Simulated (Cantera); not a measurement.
A closed system holds: 1 mol (CH₃)₂SiCl₂, 0.0097 mol C₃H₈, a varied amount of H₂, held at 10.0 Torr.

These are equilibrium values from Cantera (NASA tables, ideal gas, pure condensed phases), not measurements of a reactor. Candidate condensed phases: C, C₆H₆, C₇H₈, C₈H₁₈, Si, SiC; 109 gas species. The feed counts by its element totals alone. The tables' values for SiCl₃ are old estimates. Kinetics and transport are ignored.

Stable condensed phases, one row left out:

```
T in K \ n(H₂) in mol
          16  56  95 130 170 210 250 290 330 370 410
   2550    A   A   B   B   B   B   B   B   B   B   B
   2475    A   A   B   B   B   B   B   B   B   B   B
   2325    C   A   A   A   A   B   B   B   B   B   B
   2250    C   C   C   A   A   A   A   B   B   B   B
   2175    C   C   C   C   C   C   C   C   C   A   A
   2100    C   C   C   C   C   C   C   C   C   C   C
   2025    C   C   C   C   C   C   C   C   C   C   C
   1950    C   C   C   C   C   C   C   C   C   C   C
```

A: C; B: gas only; C: C + SiC.

Problem. Give the row for 2400 K.

Solution. 16: C; 56: C; 95: C; 130: gas only; 170: gas only; 210: gas only; 250: gas only; 290: gas only; 330: gas only; 370: gas only; 410: gas only.
